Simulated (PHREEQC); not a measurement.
PHREEQC input (ion-association model, phreeqc.dat):

```
SOLUTION 1
  temp 25
  units mol/kgw
  pH 7 charge
  F 0.00024
  Na 0.00043
  Cl 0.00019
END
```

Output (species under 1e-10 mol/kgw left out):

```
Initial solution 1.

-----------------------------Solution composition------------------------------

	Elements           Molality       Moles

	Cl                1.900e-04   1.900e-04
	F                 2.400e-04   2.400e-04
	Na                4.300e-04   4.300e-04

----------------------------Description of solution----------------------------

                                       pH  =   7.061      Charge balance
                                       pe  =   4.000
    Specific Conductance (µS/cm,  25°C)  = 48
                        Density (g/cm³)  =   0.99706
                               Volume (L)  =   1.00297
                        Activity of water  =   1.000
                 Ionic strength (mol/kgw)  =   4.300e-04
                       Mass of water (kg)  =   1.000e+00
                 Total alkalinity (eq/kg)  =  -3.367e-20
                       Temperature (°C)  =  25.00
                  Electrical balance (eq)  =  -1.131e-19
 Percent error, 100*(Cat-|An|)/(Cat+|An|)  =  -0.00
                               Iterations  =   3
                                  Total H  = 1.110124e+02
                                  Total O  = 5.550622e+01

----------------------------Distribution of species----------------------------

                                               Log       Log       Log    mole V
   Species          Molality    Activity  Molality  Activity     Gamma  cm³/mol

   OH-             1.194e-07   1.166e-07    -6.923    -6.933    -0.010     -4.12
   H+              8.884e-08   8.683e-08    -7.051    -7.061    -0.010      0.00
   H2O             5.551e+01   1.000e+00     1.744    -0.000     0.000     18.07
Cl            1.900e-04
   Cl-             1.900e-04   1.855e-04    -3.721    -3.732    -0.010     18.06
F             2.400e-04
   F-              2.399e-04   2.343e-04    -3.620    -3.630    -0.010     -1.33
   NaF             5.660e-08   5.661e-08    -7.247    -7.247     0.000      7.26
   HF              3.050e-08   3.051e-08    -7.516    -7.516     0.000     12.50
Na            4.300e-04
   Na+             4.299e-04   4.199e-04    -3.367    -3.377    -0.010     -1.49
   NaF             5.660e-08   5.661e-08    -7.247    -7.247     0.000      7.26

------------------------------Saturation indices-------------------------------

  Phase               SI** log IAP   log K(298 K,   1 atm)

  H2(g)           -22.17    -25.27   -3.10  H2
  H2O(g)           -1.50     -0.00    1.50  H2O
  Halite           -8.68     -7.11    1.57  NaCl
  O2(g)           -38.94    -41.83   -2.89  O2

**For a gas, SI = log10(fugacity). Fugacity = pressure * phi / 1 atm.
  For ideal gases, phi = 1.
```

No solid was allowed to form. Rows of some solids may be left out of the saturation table. The pe isn't typed and stays at its default of 4, so the indices of metals, sulfur and redox gases mean little.
